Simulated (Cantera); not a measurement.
Feed: 1 mol SiC, 0.011 mol CO2, 170 mol H2.

Equilibrium computed with Cantera from the NASA thermochemical tables; the gas is ideal and each condensed phase is pure. Candidate condensed phases: C, C6H6, C7H8, C8H18, H2O, Si, SiC, SiO2; 123 gas species. Mutual solubility and eutectic melting of coexisting phases are not modelled. The tables hold silica as quartz up to 1696 K and as liquid above; real silica turns to tridymite and cristobalite and melts near 1996 K. Kinetics and transport are ignored.

Q: What condenses at these points (T in °C, P in Pa): (1177, 10); (1177, 100000); (1877, 0.10); (1677, 10); (1477, 100); (877, 100000); (677, 1000000)?

A: 
```csv
T (°C),P in Pa,condensed phases,Si condensed (%)
1177,10,SiC,99.4
1177,100000,SiC,98.6
1877,0.10,gas only,0.0
1677,10,C,0.0
1477,100,SiC,98.5
877,100000,SiC + SiO2,100.0
677,1000000,Si + SiC + SiO2,99.9
```
